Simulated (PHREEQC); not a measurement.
Part of a PHREEQC output (ion-association model, wateq4f.dat) (species under 1e-09 mol/kgw left out):

```
Initial solution 1.

-----------------------------Solution composition------------------------------

	Elements           Molality       Moles

	Cl                2.300e-02   2.300e-02
	Na                1.640e-01   1.640e-01
	Ni                2.700e-01   2.700e-01
	S(6)              3.520e-01   3.520e-01

----------------------------Description of solution----------------------------

                                       pH  =   2.385      Charge balance
                                       pe  =   4.000
                        Activity of water  =   0.989
                 Ionic strength (mol/kgw)  =   6.290e-01
                       Mass of water (kg)  =   1.000e+00
                 Total alkalinity (eq/kg)  =  -2.300e-02
                       Temperature (°C)  =  25.00
                  Electrical balance (eq)  =  -2.773e-11
 Percent error, 100*(Cat-|An|)/(Cat+|An|)  =  -0.00
                               Iterations  =  12
                                  Total H  = 1.110354e+02
                                  Total O  = 5.691422e+01

----------------------------Distribution of species----------------------------

                                               Log       Log       Log    mole V
   Species          Molality    Activity  Molality  Activity     Gamma  cm³/mol

   H+              5.445e-03   4.122e-03    -2.264    -2.385    -0.121      0.00
   H2O             5.551e+01   9.893e-01     1.744    -0.005     0.000     18.07
Cl            2.300e-02
   Cl-             2.141e-02   1.344e-02    -1.669    -1.872    -0.202     (0)
   NiCl+           1.501e-03   1.114e-03    -2.824    -2.953    -0.129     (0)
   NiCl2           4.704e-05   5.437e-05    -4.328    -4.265     0.063     (0)
Na            1.640e-01
   Na+             1.428e-01   1.009e-01    -0.845    -0.996    -0.151     (0)
   NaSO4-          2.124e-02   1.442e-02    -1.673    -1.841    -0.168     (0)
Ni            2.700e-01
   NiSO4           1.589e-01   1.836e-01    -0.799    -0.736     0.063     (0)
   Ni+2            1.086e-01   3.301e-02    -0.964    -1.481    -0.517     (0)
   NiCl+           1.501e-03   1.114e-03    -2.824    -2.953    -0.129     (0)
   Ni(SO4)2-2      9.262e-04   2.814e-04    -3.033    -3.551    -0.517     (0)
   NiCl2           4.704e-05   5.437e-05    -4.328    -4.265     0.063     (0)
   NiOH+           1.473e-09   1.094e-09    -8.832    -8.961    -0.129     (0)
S(6)          3.520e-01
   NiSO4           1.589e-01   1.836e-01    -0.799    -0.736     0.063     (0)
   SO4-2           1.525e-01   2.853e-02    -0.817    -1.545    -0.728     (0)
   NaSO4-          2.124e-02   1.442e-02    -1.673    -1.841    -0.168     (0)
   HSO4-           1.755e-02   1.143e-02    -1.756    -1.942    -0.186     (0)
   Ni(SO4)2-2      9.262e-04   2.814e-04    -3.033    -3.551    -0.517     (0)

------------------------------Saturation indices-------------------------------

  Phase               SI** log IAP   log K(298 K,   1 atm)

  Bunsenite        -9.17      3.28   12.45  NiO
  H2(g)           -12.77    -15.92   -3.15  H2
  H2O(g)           -1.51     -0.00    1.51  H2O
  Halite           -4.45     -2.87    1.58  NaCl
  Mirabilite       -2.47     -3.58   -1.11  Na2SO4:10H2O
  Morenosite       -0.70     -3.06   -2.36  NiSO4:7H2O
  Ni(OH)2          -7.52      3.28   10.80  Ni(OH)2
  Ni4(OH)6SO4     -25.19      6.81   32.00  Ni4(OH)6SO4
  O2(g)           -57.66    -60.55   -2.89  O2
  Retgersite       -1.01     -3.05   -2.04  NiSO4:6H2O
  Thenardite       -3.36     -3.54   -0.18  Na2SO4

**For a gas, SI = log10(fugacity). Fugacity = pressure * phi / 1 atm.
  For ideal gases, phi = 1.
```

Question: What share of the S does its main species hold, and what mean charge does dissolved S carry?

Answer: NiSO4 holds 45 % of the S; over all its species the charge per S is -0.98.

This is a speciation only: nothing precipitates in the calculation. Rows of some solids may be left out of the saturation table. The pe isn't typed and stays at its default of 4, so the indices of metals, sulfur and redox gases mean little.
